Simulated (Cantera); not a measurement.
Feed: 1 mol TiO₂, 5.8 mol CH₄, 13 mol N₂, equilibrated at 2248.15 K and 1.33 mbar.

Equilibrium computed with Cantera from the NASA thermochemical tables; the gas is ideal and each condensed phase is pure. Candidate condensed phases: C, C₆H₆, C₇H₈, C₈H₁₈, H₂O, Ti, TiC, TiN, TiO, TiO₂, Ti₂O₃, Ti₃O₅, Ti₄O₇; 139 gas species. TiC: taken at fixed stoichiometry. Equilibrium is a limit: real reactors are often held back by kinetics, nucleation or transport.

Base state: N₂ 0.452, H₂ 0.343, H 0.118, CO 0.0707, HCN 0.0138, HNC 0.00117, C₂H₂ (acetylene) 0.00114, CN 0.000185 (mole fractions); condensed: C(graphite) + TiC(s).

**Question.** What changes in the equilibrium state with this change: temperature from 2248.15 K to 1775 K?

**Answer.** 
```tsv
species	before	after
N₂	0.452	0.486
H₂	0.343	0.431
CO	0.0707	0.0750
H	0.118	0.00520
HCN	0.0138	0.00248
Ti	4.07e-5	4.20e-9
C₂H	1.54e-5	5.83e-9
CN	0.000185	3.92e-7
C(graphite), mol	2.31	2.73
TiC(s), mol	0.999	1.00
```
